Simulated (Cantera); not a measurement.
Input (Python, Cantera):

```python
import numpy as np
import cantera as ct

gas = ct.Solution("gri30.yaml")
gas.TPX = 1700, 1400000, {'CH4': 1, 'CO2': 1.4, 'H2': 0.042}
reactor = ct.IdealGasConstPressureReactor(gas, energy="off", clone=False)
net = ct.ReactorNet([reactor])
net.rtol, net.atol = 1e-08, 1e-18
show = ['CH4', 'CO2', 'H2', 'H2O2', 'C2H', 'CH2', 'CH2CO']
times = np.geomspace(1e-06, 2, 15)

steps = ct.SolutionArray(gas, extra=["t"])
rows = []
print(f"{'t/s':>10s}{'T/K':>9s}{'P/Pa':>11s}" + "".join(f"{s:>11s}" for s in show))
for t in times:
    while net.time < t:
        t_next = net.step()
        steps.append(gas.state, t=t_next)
    rows.append([np.interp(t, steps.t, y) for y in (steps.T, steps.P, *steps(*show).X.T)])
    print(f"{t:10.3e}{rows[-1][0]:9.1f}{rows[-1][1]:11.4g}" + "".join(f"{x:11.3e}" for x in rows[-1][2:]))
rate = np.gradient(steps.T, steps.t)
print("integrator steps:", len(steps.t))
if steps.T.max() > steps.T[0] + 200:
    print(f"time of steepest temperature rise: {steps.t[rate.argmax()]:.4e} s")
gas.TPX = 1700, 1400000, {'CH4': 1, 'CO2': 1.4, 'H2': 0.042}
gas.equilibrate("TP")
print(f"equilibrium (TP): T = {gas.T:.1f} K  " + "  ".join(f"{s} {gas[s].X[0]:.3e}" for s in show))
```

It prints:

```
       t/s      T/K       P/Pa        CH4        CO2         H2       H2O2        C2H        CH2      CH2CO
 1.000e-06   1700.0    1.4e+06  4.094e-01  5.733e-01  1.725e-02  8.675e-16  6.378e-18  1.067e-09  1.068e-13
 2.819e-06   1700.0    1.4e+06  4.092e-01  5.732e-01  1.734e-02  1.706e-15  1.037e-15  6.031e-09  3.538e-12
 7.946e-06   1700.0    1.4e+06  4.085e-01  5.731e-01  1.764e-02  2.502e-15  7.222e-14  1.374e-08  8.980e-11
 2.240e-05   1700.0    1.4e+06  4.067e-01  5.729e-01  1.863e-02  3.315e-15  1.945e-12  2.029e-08  1.310e-09
 6.314e-05   1700.0    1.4e+06  4.009e-01  5.718e-01  2.223e-02  5.962e-15  4.875e-11  3.336e-08  1.772e-08
 1.780e-04   1700.0    1.4e+06  3.822e-01  5.656e-01  3.641e-02  1.659e-14  9.408e-10  4.403e-08  2.190e-07
 5.017e-04   1700.0    1.4e+06  3.356e-01  5.415e-01  7.629e-02  5.808e-14  6.846e-09  3.543e-08  1.945e-06
 1.414e-03   1700.0    1.4e+06  2.545e-01  4.783e-01  1.362e-01  2.324e-13  2.014e-08  2.806e-08  1.098e-05
 3.986e-03   1700.0    1.4e+06  1.524e-01  3.521e-01  1.638e-01  1.074e-12  3.722e-08  3.280e-08  3.922e-05
 1.124e-02   1700.0    1.4e+06  6.802e-02  1.956e-01  1.496e-01  3.652e-12  5.529e-08  4.698e-08  8.965e-05
 3.168e-02   1700.0    1.4e+06  4.500e-02  1.294e-01  1.753e-01  3.393e-12  4.554e-08  3.477e-08  7.324e-05
 8.929e-02   1700.0    1.4e+06  4.578e-02  9.429e-02  2.242e-01  1.645e-12  2.357e-08  1.686e-08  3.423e-05
 2.517e-01   1700.0    1.4e+06  4.029e-02  6.282e-02  2.813e-01  7.063e-13  8.847e-09  7.308e-09  1.282e-05
 7.095e-01   1700.0    1.4e+06  2.653e-02  4.141e-02  3.344e-01  3.171e-13  2.165e-09  3.022e-09  4.385e-06
 2.000e+00   1700.0    1.4e+06  1.104e-02  3.009e-02  3.726e-01  1.764e-13  2.603e-10  9.977e-10  1.282e-06
integrator steps: 1683
equilibrium (TP): T = 1700.0 K  CH4 4.925e-05  CO2 2.493e-02  H2 3.945e-01  H2O2 1.263e-13  C2H 4.417e-15  CH2 4.107e-12  CH2CO 4.977e-09
```

Model: GRI-Mech 3.0 (53 species, 325 reactions), integrated in Cantera. The pressure lies above the range GRI-Mech 3.0 was tuned for (to about 10 atm).
